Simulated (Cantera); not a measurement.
An adiabatic, constant-volume homogeneous reactor starts with 7.13 % C2H4, 19.5 % O2, 73.4 % N2, equivalence ratio 1.1, at 1575 K and 4.80 bar.

Detailed kinetics in Cantera: GRI-Mech 3.0 (53 species, 325 reactions). GRI-Mech 3.0 was tuned for natural gas; its chemistry of ethylene as a main component is partial and can be far from experiment. Above 3000 K some thermodynamic fits are extrapolated.

Question: Predict: time of steepest temperature rise; temperature at 3.00 s; equilibrium temperature; x(O2) at 3.00 s; x(CO2) at 3.00 s; x(CO) at 3.00 s.

Answer: 
```
Property                                                          Result
---------------------------------  -------------------------------------
time of steepest temperature rise                                5.91 µs
temperature at 3.00 s                                             3199 K
equilibrium temperature                                           3199 K
x(O2) at 3.00 s                    0.0170 (gas-phase equilibrium 0.0170)
x(CO2) at 3.00 s                   0.0519 (gas-phase equilibrium 0.0519)
x(CO) at 3.00 s                    0.0808 (gas-phase equilibrium 0.0808)
```
